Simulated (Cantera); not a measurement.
Feed: 1 mol CCl4, 0.35 mol H2, equilibrated at 2323.15 K and 0.133 bar.

Equilibrium computed with Cantera from the NASA thermochemical tables; the gas is ideal and each condensed phase is pure. Candidate condensed phases: C, C6H6, C7H8, C8H18; 91 gas species. The numbers say what is thermodynamically allowed, not how fast it happens.

Problem. What is the equilibrium state?

Solution. 
```
Property            Value
--------------  ---------
x(Cl)               0.803
x(HCl)              0.178
x(Cl2)             0.0187
x(H)             0.000142
x(C2Cl2)          7.18e-5
x(H2)             2.26e-5
x(CCl2)           8.40e-6
x(C2HCl)          7.26e-6
n(C(graphite))  0.999 mol
gas amount      3.927 mol
```
